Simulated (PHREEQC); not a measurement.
## Brine: an equilibrium model

Solution (20 °C): 0.5 mol H2SO4 and 0.19 mol MgSO4 per kg of water. Closed to the air; pH follows from the charge balance.

Computed with PHREEQC (Pitzer model, pitzer.dat).

**Question.** Give the saturation index SI = log(IAP/K) of Hexahydrite (MgSO4:6H2O), Epsomite (MgSO4:7H2O), Kieserite (MgSO4:H2O), before anything precipitates. Which could form?

**Answer.** Hexahydrite -1.86; Epsomite -1.54; Kieserite -3.18. All of them are undersaturated. (pH 0.35.)

In brines, pH and single-ion activities rest on the MacInnes convention.

A positive SI says that a solid can form, not how fast.
